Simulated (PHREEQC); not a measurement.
Predominance of Cd at 25 °C: total Cd 3e-05 mol/kgw, S(6) 0.0058, in an inert sodium salt; pH is set by adding NaOH or an inert acid, and the ionic strength runs from 0.12 to 0.65 mol/kgw over the map. No CO2 enters from the air. The second axis is log10 of total C(4) in mol/kgw; Cd is present as Cd, under 0.21 atm of O2. Only these solids could form: Cd(OH)2, Otavite.  Each point names the form that holds most of the Cd.

Equilibrium calculation in PHREEQC: ion-association model, wateq4f.dat.

```
log total C(4) | pH from 1 to 13 in steps of 1
    -1 | aaaaaccccccbb
  -1.5 | aaaaaccccccbb
    -2 | aaaaaacccccbb
  -2.5 | aaaaaacccccbb
    -3 | aaaaaacccccbb
  -3.5 | aaaaaaacccbbb
    -4 | aaaaaaacccbbb
  -4.5 | aaaaaaaaccbbb
    -5 | aaaaaaaaabbbb
  -5.5 | aaaaaaaaabbbb
    -6 | aaaaaaaaabbbb
  -6.5 | aaaaaaaaabbbb
    -7 | aaaaaaaaabbbb
```

Key: a = Cd+2, b = Cd(OH)2 (solid), c = Otavite (solid).

Phases and species missing from the database can't appear, and slow reactions may keep a real system off this map.
